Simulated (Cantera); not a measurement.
A perfectly stirred reactor is fed with 6.49 % C2H6, 15.6 % O2, 77.9 % N2, equivalence ratio 1.5, at 1.00 bar; it is adiabatic with a 798 K inlet, and is followed from long to short residence time, starting on the burning branch (τ in s: 0.16, 0.064, 0.026, 0.011, 0.0045, 0.0019, 0.00076, 0.00031, 0.00013, 5.3e-05, 2.2e-05, 9.1e-06, 3.7e-06).

Detailed kinetics in Cantera: GRI-Mech 3.0 (53 species, 325 reactions).

x: mole fraction; the columns are a selection and need not sum to one.

```
τ (s)    T (K)    x C2H6      x O2    x H2    x HO2       x O      x OH
-------  -----  --------  --------  ------  -------  --------  --------
0.16      2116   3.33e-7   4.62e-5  0.0502  1.27e-8   1.51e-5  0.000566
0.064     2110   7.34e-7   8.54e-5  0.0501  2.48e-8   2.68e-5  0.000746
0.026     2103   1.58e-6  0.000156  0.0499  4.70e-8   4.60e-5  0.000965
0.011     2095   3.31e-6  0.000281  0.0496  8.46e-8   7.19e-5   0.00119
0.0045    2085   7.34e-6  0.000529  0.0493  1.58e-7  0.000104   0.00139
0.0019    2074   1.65e-5   0.00102  0.0488  3.09e-7  0.000137   0.00154
0.00076   2057   4.14e-5   0.00221  0.0478  7.44e-7  0.000177   0.00162
0.00031   2021         ?         ?  0.0464        ?         ?   0.00160
0.00013   1871  0.000607    0.0192  0.0451  1.81e-5  0.000210  0.000900
5.3e-5     798    0.0649     0.156  <1e-12   <1e-12    <1e-12    <1e-12
2.2e-5     798    0.0649     0.156  <1e-12   <1e-12    <1e-12    <1e-12
9.1e-6     798    0.0649     0.156  <1e-12   <1e-12    <1e-12    <1e-12
3.7e-6     798    0.0649     0.156  <1e-12   <1e-12    <1e-12    <1e-12
```

Problem. Complete the blanks.

Solution. 
- 0.00031, x C2H6: 0.000112
- 0.00031, x O2: 0.00515
- 0.00031, x HO2: 2.29e-6
- 0.00031, x O: 0.000229
